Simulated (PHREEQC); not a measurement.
Part of a PHREEQC output (ion-association model, phreeqc.dat) (species under 1e-09 mol/kgw left out):

```
Initial solution 1.

-----------------------------Solution composition------------------------------

	Elements           Molality       Moles

	C(4)              4.400e-05   4.400e-05
	Cl                1.160e-01   1.160e-01
	Mg                1.250e-01   1.250e-01
	Na                8.800e-05   8.800e-05
	S(6)              6.700e-02   6.700e-02

----------------------------Description of solution----------------------------

                                       pH  =   8.411      Charge balance
                                       pe  =   4.000
    Specific Conductance (µS/cm,  25°C)  = 14431
                        Density (g/cm³)  =   1.00952
                               Volume (L)  =   1.00403
                        Activity of water  =   0.995
                 Ionic strength (mol/kgw)  =   2.800e-01
                       Mass of water (kg)  =   1.000e+00
                 Total alkalinity (eq/kg)  =   8.800e-05
                       Total CO2 (mol/kg)  =   4.400e-05
                       Temperature (°C)  =  25.00
                  Electrical balance (eq)  =   5.832e-14
 Percent error, 100*(Cat-|An|)/(Cat+|An|)  =   0.00
                               Iterations  =   7
                                  Total H  = 1.110125e+02
                                  Total O  = 5.577439e+01

----------------------------Distribution of species----------------------------

                                               Log       Log       Log    mole V
   Species          Molality    Activity  Molality  Activity     Gamma  cm³/mol

   OH-             3.817e-06   2.594e-06    -5.418    -5.586    -0.168     -3.33
   H+              4.949e-09   3.884e-09    -8.305    -8.411    -0.105      0.00
   H2O             5.551e+01   9.955e-01     1.744    -0.002     0.000     18.07
C(4)          4.400e-05
   HCO3-           2.786e-05   2.022e-05    -4.555    -4.694    -0.139     25.80
   MgHCO3+         9.203e-06   6.379e-06    -5.036    -5.195    -0.159      5.74
   MgCO3           5.889e-06   6.281e-06    -5.230    -5.202     0.028    -17.09
   CO3-2           8.800e-07   2.441e-07    -6.056    -6.612    -0.557     -3.26
   CO2             1.663e-07   1.774e-07    -6.779    -6.751     0.028     34.43
Cl            1.160e-01
   Cl-             1.160e-01   8.012e-02    -0.936    -1.096    -0.161     18.53
Mg            1.250e-01
   Mg+2            8.446e-02   2.696e-02    -1.073    -1.569    -0.496    -20.80
   MgSO4           4.049e-02   4.319e-02    -1.393    -1.365     0.028      5.84
   MgOH+           3.359e-05   2.509e-05    -4.474    -4.601    -0.127     (0)
   MgHCO3+         9.203e-06   6.379e-06    -5.036    -5.195    -0.159      5.74
   MgCO3           5.889e-06   6.281e-06    -5.230    -5.202     0.028    -17.09
Na            8.800e-05
   Na+             8.506e-05   6.234e-05    -4.070    -4.205    -0.135     -0.83
   NaSO4-          2.942e-06   2.135e-06    -5.531    -5.671    -0.139     18.34
S(6)          6.700e-02
   MgSO4           4.049e-02   4.319e-02    -1.393    -1.365     0.028      5.84
   SO4-2           2.651e-02   6.833e-03    -1.577    -2.165    -0.589     16.39
   NaSO4-          2.942e-06   2.135e-06    -5.531    -5.671    -0.139     18.34
   HSO4-           3.510e-09   2.580e-09    -8.455    -8.588    -0.134     40.72

------------------------------Saturation indices-------------------------------

  Phase               SI** log IAP   log K(298 K,   1 atm)

  CO2(g)           -5.28     -6.75   -1.47  CO2
  H2(g)           -24.87    -27.97   -3.10  H2
  H2O(g)           -1.50     -0.00    1.50  H2O
  Halite           -6.87     -5.30    1.57  NaCl
  O2(g)           -33.55    -36.44   -2.89  O2

**For a gas, SI = log10(fugacity). Fugacity = pressure * phi / 1 atm.
  For ideal gases, phi = 1.
```

**Question.** What share of the Mg does its main species hold, and what mean charge does dissolved Mg carry?

**Answer.** Mg+2 holds 68 % of the Mg; over all its species the charge per Mg is 1.35.

Precipitation was switched off in this run. Rows of some solids may be left out of the saturation table. The pe isn't typed and stays at its default of 4, so the indices of metals, sulfur and redox gases mean little.
